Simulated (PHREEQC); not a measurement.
**Arsenic or selenium liquor: an equilibrium model**

Consider water at 20 °C with 0.012 mol/kgw H2SeO4, 0.33 mol/kgw HCl and 0.00018 mol/kgw FeCl3. Closed to the air; pH follows from the charge balance.

Computed with PHREEQC (ion-association model, wateq4f.dat).

Give the saturation index SI = log(IAP/K) of Hematite (Fe2O3), Goethite (FeOOH), before anything precipitates. Which could form?

Hematite -3.69; Goethite -2.84. All of them are undersaturated. (pH 0.57.)
